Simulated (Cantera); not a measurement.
Source: NASA polynomial tables (part measured, part estimated), evaluated in Cantera. Values are per mole of reaction as written; species without (g) are pure solids or liquids, kept so even where they would boil at 1 bar.

Task: Between 300 and 2698 K, where is each reaction favourable under standard conditions?
- 2 N₂(g) + ZrO₂ → 2 N₂O(g) + Zr
- Zr + NO₂(g) → ZrO₂(g) + N(g)

Result: 
- 2 N₂(g) + ZrO₂ → 2 N₂O(g) + Zr: ΔG° is 1247 kJ at 300 K and 1148 kJ at 2698 K; it stays positive (K < 1). ΔH° is 1291 kJ and ΔS° 53 J/K at 2698 K.
- Zr + NO₂(g) → ZrO₂(g) + N(g): ΔG° is 108 kJ at 300 K and -229 kJ at 2698 K; it changes sign between 300 and 2473 K. ΔH° is 103 kJ and ΔS° 123 J/K at 2698 K.
